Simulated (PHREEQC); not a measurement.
PHREEQC input (ion-association model, phreeqc.dat):

```
SOLUTION 1
  temp 20
  units mol/kgw
  pH 7 charge
  Na 0.009126
  Al 2.6e-05
END
```

Output:

```
Initial solution 1.

-----------------------------Solution composition------------------------------

	Elements           Molality       Moles

	Al                2.600e-05   2.600e-05
	Na                9.126e-03   9.126e-03

----------------------------Description of solution----------------------------

                                       pH  =  12.080      Charge balance
                                       pe  =   4.000
    Specific Conductance (µS/cm,  20°C)  = 1874
                        Density (g/cm³)  =   0.99862
                               Volume (L)  =   1.00175
                        Activity of water  =   1.000
                 Ionic strength (mol/kgw)  =   9.126e-03
                       Mass of water (kg)  =   1.000e+00
                 Total alkalinity (eq/kg)  =   9.204e-03
                       Temperature (°C)  =  20.00
                  Electrical balance (eq)  =  -1.528e-15
 Percent error, 100*(Cat-|An|)/(Cat+|An|)  =  -0.00
                               Iterations  =  12
                                  Total H  = 1.110216e+02
                                  Total O  = 5.551542e+01

----------------------------Distribution of species----------------------------

                                               Log       Log       Log    mole V
   Species          Molality    Activity  Molality  Activity     Gamma  cm³/mol

   OH-             9.100e-03   8.232e-03    -2.041    -2.085    -0.044     -4.26
   H+              9.067e-13   8.313e-13   -12.043   -12.080    -0.038      0.00
   H2O             5.551e+01   9.997e-01     1.744    -0.000     0.000     18.05
Al            2.600e-05
   Al(OH)4-        2.600e-05   2.358e-05    -4.585    -4.627    -0.042     (0)
   Al(OH)3         1.104e-11   1.106e-11   -10.957   -10.956     0.001     (0)
   Al(OH)2+        1.004e-16   9.132e-17   -15.998   -16.039    -0.041     (0)
   AlOH+2          2.223e-23   1.519e-23   -22.653   -22.818    -0.165    -27.39
   Al+3            3.859e-30   1.767e-30   -29.414   -29.753    -0.339    -41.57
H(0)          1.027e-35
   H2              5.136e-36   5.147e-36   -35.289   -35.288     0.001     28.61
Na            9.126e-03
   Na+             9.126e-03   8.283e-03    -2.040    -2.082    -0.042     -1.67
   NaOH            6.804e-15   6.818e-15   -14.167   -14.166     0.001     (0)
O(0)          7.171e-24
   O2              3.586e-24   3.593e-24   -23.445   -23.445     0.001     29.98

------------------------------Saturation indices-------------------------------

  Phase               SI** log IAP   log K(293 K,   1 atm)

  Al(OH)3(a)       -4.64      6.49   11.13  Al(OH)3
  Gibbsite         -1.91      6.49    8.40  Al(OH)3
  H2(g)           -32.20    -35.29   -3.09  H2
  H2O(g)           -1.63     -0.00    1.63  H2O
  O2(g)           -20.59    -23.44   -2.85  O2

**For a gas, SI = log10(fugacity). Fugacity = pressure * phi / 1 atm.
  For ideal gases, phi = 1.
```

No solid was allowed to form. Rows of some solids may be left out of the saturation table. The pe isn't typed and stays at its default of 4, so the indices of metals, sulfur and redox gases mean little.
